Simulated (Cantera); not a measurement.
A Cantera script and what it prints.

```python
import numpy as np
import cantera as ct

gas_names = """
    H2O H O
""".split()
cond_names = """
    Nb(cr) Nb(L) NbO(s) NbO(L) Nb2O5(s) Nb2O5(L)
""".split()


# ... load() reads the species with a 1 bar reference pressure and builds the phases ...
species = {s.name: s for s in load("nasa_gas.yaml", gas_names) + load("nasa_condensed.yaml", cond_names)}
# Each term lists the table entries of one substance; the one whose range holds T is used.
reactions = {
    'Nb + H2O(g) = 2 H(g) + NbO':
        [(-1, ['Nb(cr)', 'Nb(L)']), (-1, ['H2O']), (2, ['H']), (1, ['NbO(s)', 'NbO(L)'])],
    'Nb2O5 = 5 O(g) + 2 Nb':
        [(-1, ['Nb2O5(s)', 'Nb2O5(L)']), (5, ['O']), (2, ['Nb(cr)', 'Nb(L)'])],
}


def pick(names, T):
    return next(species[n] for n in names if species[n].thermo.min_temp <= T <= species[n].thermo.max_temp)


results = []
for label, terms in reactions.items():
    print(label)
    print("     T/K   dH/kJ  dS/(J/K)   dG/kJ   log10 K")
    for T in [1350, 1550, 1750, 1950, 2150, 2350, 2550, 2750]:
        used = [(nu, pick(names, T)) for nu, names in terms]
        dH = sum(nu * s.thermo.h(T) for nu, s in used) / 1e6
        dS = sum(nu * s.thermo.s(T) for nu, s in used) / 1e3
        dG = dH - T * dS / 1e3
        logK = -dG * 1e6 / (ct.gas_constant * T * np.log(10))
        results.append((label, T, dH, dS, dG, logK, [s.name for _, s in used]))
        print(f"{T:8g} {dH:8.1f} {dS:8.1f} {dG:8.1f} {logK:8.2f}")
```

It prints:

```
Nb + H2O(g) = 2 H(g) + NbO
     T/K   dH/kJ  dS/(J/K)   dG/kJ   log10 K
    1350    283.9     87.8    165.3    -6.40
    1550    288.0     90.7    147.4    -4.97
    1750    291.8     93.0    129.1    -3.85
    1950    295.4     95.0    110.3    -2.95
    2150    298.8     96.6     91.1    -2.21
    2350    387.2    136.6     66.2    -1.47
    2550    389.6    137.5     38.8    -0.80
    2750    391.1    138.1     11.2    -0.21
Nb2O5 = 5 O(g) + 2 Nb
     T/K   dH/kJ  dS/(J/K)   dG/kJ   log10 K
    1350   3138.5    739.0   2140.9   -82.83
    1550   3135.0    736.6   1993.3   -67.17
    1750   3131.8    734.6   1846.2   -55.11
    1950   3014.9    669.4   1709.6   -45.79
    2150   3000.7    662.5   1576.4   -38.30
    2350   2987.4    656.5   1444.5   -32.11
    2550   2975.0    651.5   1313.7   -26.91
    2750   2963.9    647.3   1183.9   -22.49
```

Source: NASA polynomial tables (part measured, part estimated), evaluated in Cantera. NbO: taken at fixed stoichiometry. Condensed species are held in their standard states even where they would react or evaporate.
